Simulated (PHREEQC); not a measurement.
Part of a PHREEQC output (ion-association model, wateq4f.dat) (species under 1e-09 mol/kgw left out):

```
Initial solution 1.

-----------------------------Solution composition------------------------------

	Elements           Molality       Moles

	Cl                1.700e-03   1.700e-03
	N(-3)             1.700e-03   1.700e-03
	Si                3.100e-04   3.100e-04
	Tma               2.200e-03   2.200e-03

----------------------------Description of solution----------------------------

                                       pH  =  10.660      Charge balance
                                       pe  =   4.000
                        Activity of water  =   1.000
                 Ionic strength (mol/kgw)  =   2.294e-03
                       Mass of water (kg)  =   1.000e+00
                 Total alkalinity (eq/kg)  =   2.200e-03
                       Temperature (°C)  =  20.00
                  Electrical balance (eq)  =  -1.041e-17
 Percent error, 100*(Cat-|An|)/(Cat+|An|)  =  -0.00
                               Iterations  =   7
                                  Total H  = 1.110189e+02
                                  Total O  = 5.550778e+01

----------------------------Distribution of species----------------------------

                                               Log       Log       Log    mole V
   Species          Molality    Activity  Molality  Activity     Gamma  cm³/mol

   OH-             3.271e-04   3.102e-04    -3.485    -3.508    -0.023     (0)
   H2O             5.551e+01   9.999e-01     1.744    -0.000     0.000     18.05
Cl            1.700e-03
   Cl-             1.700e-03   1.613e-03    -2.770    -2.792    -0.023     (0)
N(-3)         1.700e-03
   NH3             1.607e-03   1.607e-03    -2.794    -2.794     0.000     (0)
   NH4+            9.315e-05   8.839e-05    -4.031    -4.054    -0.023     (0)
Si            3.100e-04
   H3SiO4-         2.647e-04   2.512e-04    -3.577    -3.600    -0.023     (0)
   H4SiO4          4.459e-05   4.462e-05    -4.351    -4.350     0.000     (0)
   H2SiO4-2        6.858e-07   5.583e-07    -6.164    -6.253    -0.089     (0)
Tma           2.200e-03
   Tma+            2.200e-03   2.088e-03    -2.658    -2.680    -0.023     (0)

------------------------------Saturation indices-------------------------------

  Phase               SI** log IAP   log K(293 K,   1 atm)

  Chalcedony       -0.74     -4.35   -3.61  SiO2
  Cristobalite     -0.69     -4.35   -3.66  SiO2
  H2(g)           -29.32    -32.45   -3.13  H2
  H2O(g)           -1.64     -0.00    1.64  H2O
  NH3(g)           -4.67     -2.79    1.87  NH3
  O2(g)           -26.27    -29.13   -2.85  O2
  Quartz           -0.30     -4.35   -4.06  SiO2
  Silicagel        -1.28     -4.35   -3.07  SiO2
  SiO2(a)          -1.60     -4.35   -2.75  SiO2

**For a gas, SI = log10(fugacity). Fugacity = pressure * phi / 1 atm.
  For ideal gases, phi = 1.
```

### Question
What share of the N does its main species hold, and what mean charge does dissolved N carry?

### Answer
NH3 holds 95 % of the N; over all its species the charge per N is 0.05.

This is a speciation only: nothing precipitates in the calculation. (CH3)4N+ isn't in the database: it is added as a free cation with an ion size of 4 Å. Rows of some solids may be left out of the saturation table. The pe isn't typed and stays at its default of 4, so the indices of metals, sulfur and redox gases mean little.
